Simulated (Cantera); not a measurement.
Cantera run, input and output.

```python
import numpy as np
import cantera as ct

gas = ct.Solution("gri30.yaml")
gas.TPX = 1048, 100000, {'C2H4': 1, 'O2': 4, 'N2': 12.8}
reactor = ct.IdealGasConstPressureReactor(gas, energy="on", clone=False)
net = ct.ReactorNet([reactor])
net.rtol, net.atol = 1e-08, 1e-16
show = ['C2H4', 'O2', 'H', 'CH2CO', 'NO2', 'NO', 'CO2']
times = np.geomspace(1e-06, 4, 15)

steps = ct.SolutionArray(gas, extra=["t"])
rows = []
print(f"{'t/s':>10s}{'T/K':>9s}{'P/Pa':>11s}" + "".join(f"{s:>11s}" for s in show))
for t in times:
    while net.time < t:
        t_next = net.step()
        steps.append(gas.state, t=t_next)
    rows.append([np.interp(t, steps.t, y) for y in (steps.T, steps.P, *steps(*show).X.T)])
    print(f"{t:10.3e}{rows[-1][0]:9.1f}{rows[-1][1]:11.4g}" + "".join(f"{x:11.3e}" for x in rows[-1][2:]))
rate = np.gradient(steps.T, steps.t)
print("integrator steps:", len(steps.t))
if steps.T.max() > steps.T[0] + 200:
    print(f"time of steepest temperature rise: {steps.t[rate.argmax()]:.4e} s")
gas.TPX = 1048, 100000, {'C2H4': 1, 'O2': 4, 'N2': 12.8}
gas.equilibrate("HP")
print(f"equilibrium (HP): T = {gas.T:.1f} K  " + "  ".join(f"{s} {gas[s].X[0]:.3e}" for s in show))
```

Result:

```
       t/s      T/K       P/Pa       C2H4         O2          H      CH2CO        NO2         NO        CO2
 1.000e-06   1048.0      1e+05  5.618e-02  2.247e-01  2.082e-16  2.493e-17  3.980e-39  8.512e-30  2.121e-25
 2.962e-06   1048.0      1e+05  5.618e-02  2.247e-01  4.537e-16  1.830e-16  4.614e-38  4.666e-29  2.071e-24
 8.773e-06   1048.0      1e+05  5.618e-02  2.247e-01  8.275e-16  1.237e-15  5.422e-37  2.346e-28  2.326e-23
 2.599e-05   1048.0      1e+05  5.618e-02  2.247e-01  1.195e-15  7.584e-15  7.744e-36  1.127e-27  3.524e-22
 7.697e-05   1048.0      1e+05  5.618e-02  2.247e-01  1.374e-15  3.325e-14  9.435e-35  4.490e-27  4.516e-21
 2.280e-04   1048.0      1e+05  5.618e-02  2.247e-01  1.757e-15  1.293e-13  1.078e-33  1.688e-26  5.244e-20
 6.752e-04   1048.0      1e+05  5.618e-02  2.247e-01  2.963e-15  5.922e-13  1.407e-32  7.547e-26  6.636e-19
 2.000e-03   1048.0      1e+05  5.618e-02  2.247e-01  7.711e-15  3.823e-12  2.962e-31  4.778e-25  1.092e-17
 5.924e-03   1048.0      1e+05  5.618e-02  2.247e-01  4.814e-14  4.720e-11  3.286e-29  5.860e-24  3.146e-16
 1.755e-02   1048.0      1e+05  5.618e-02  2.247e-01  5.620e-12  6.526e-09  6.656e-25  8.180e-22  7.467e-14
 5.197e-02   2592.5      1e+05  2.844e-26  5.597e-02  2.321e-03  4.550e-19  5.416e-06  1.298e-02  8.794e-02
 1.539e-01   2592.4      1e+05  2.843e-26  5.591e-02  2.319e-03  4.547e-19  5.465e-06  1.310e-02  8.794e-02
 4.559e-01   2592.4      1e+05  2.843e-26  5.591e-02  2.319e-03  4.547e-19  5.465e-06  1.310e-02  8.794e-02
 1.350e+00   2592.4      1e+05  2.843e-26  5.591e-02  2.319e-03  4.547e-19  5.465e-06  1.310e-02  8.794e-02
 4.000e+00   2592.4      1e+05  2.843e-26  5.591e-02  2.319e-03  4.547e-19  5.465e-06  1.310e-02  8.794e-02
integrator steps: 2048
time of steepest temperature rise: 2.9348e-02 s
equilibrium (HP): T = 2592.4 K  C2H4 3.355e-26  O2 5.591e-02  H 2.319e-03  CH2CO 5.286e-19  NO2 5.465e-06  NO 1.310e-02  CO2 8.794e-02
```

Model: GRI-Mech 3.0 (53 species, 325 reactions), integrated in Cantera. GRI-Mech 3.0 was tuned for natural gas; its chemistry of ethylene as a main component is partial and can be far from experiment.
